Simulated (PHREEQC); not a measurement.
Part of a PHREEQC output (ion-association model, phreeqc.dat) (species under 1e-09 mol/kgw left out):

```
Initial solution 1.

-----------------------------Solution composition------------------------------

	Elements           Molality       Moles

	F                 5.400e-01   5.400e-01
	Na                2.700e-01   2.700e-01

----------------------------Description of solution----------------------------

                                       pH  =   3.415      Charge balance
                                       pe  =   4.000
    Specific Conductance (µS/cm,  80°C)  = 40583
                        Density (g/cm³)  =   0.98359
                               Volume (L)  =   1.03371
                        Activity of water  =   0.988
                 Ionic strength (mol/kgw)  =   2.604e-01
                       Mass of water (kg)  =   1.000e+00
                 Total alkalinity (eq/kg)  =  -2.700e-01
                       Temperature (°C)  =  80.00
                  Electrical balance (eq)  =  -3.233e-13
 Percent error, 100*(Cat-|An|)/(Cat+|An|)  =  -0.00
                               Iterations  =   8
                                  Total H  = 1.112824e+02
                                  Total O  = 5.550622e+01

----------------------------Distribution of species----------------------------

                                               Log       Log       Log    mole V
   Species          Molality    Activity  Molality  Activity     Gamma  cm³/mol

   H+              5.006e-04   3.849e-04    -3.301    -3.415    -0.114      0.00
   OH-             1.006e-09   6.619e-10    -8.998    -9.179    -0.182     -3.60
   H2O             5.551e+01   9.882e-01     1.744    -0.005     0.000     18.54
F             5.400e-01
   HF              1.633e-01   1.734e-01    -0.787    -0.761     0.026     13.90
   F-              1.542e-01   1.015e-01    -0.812    -0.994    -0.182     -1.91
   HF2-            1.062e-01   7.544e-02    -0.974    -1.122    -0.148     23.03
   NaF             1.013e-02   1.075e-02    -1.995    -1.968     0.026      8.44
Na            2.700e-01
   Na+             2.599e-01   1.841e-01    -0.585    -0.735    -0.150      0.64
   NaF             1.013e-02   1.075e-02    -1.995    -1.968     0.026      8.44

------------------------------Saturation indices-------------------------------

  Phase               SI** log IAP   log K(353 K,   1 atm)

  H2(g)           -15.05    -18.18   -3.13  H2
  H2O(g)           -0.34     -0.01    0.33  H2O
  O2(g)           -37.94    -41.04   -3.11  O2

**For a gas, SI = log10(fugacity). Fugacity = pressure * phi / 1 atm.
  For ideal gases, phi = 1.
```

### Question
What share of the Na does its main species hold, and what mean charge does dissolved Na carry?

### Answer
Na+ holds 96 % of the Na; over all its species the charge per Na is 0.96.

Precipitation was switched off in this run. Species that the database lacks are ignored. At this temperature some constants are extrapolated from 25 °C, and those without enthalpy data are left unchanged. Rows of some solids may be left out of the saturation table. The pe isn't typed and stays at its default of 4, so the indices of metals, sulfur and redox gases mean little. The printed conductance leaves out ions that have no diffusion coefficient in the database. Solids whose constants lack an enthalpy keep their 25 °C log K in the table.
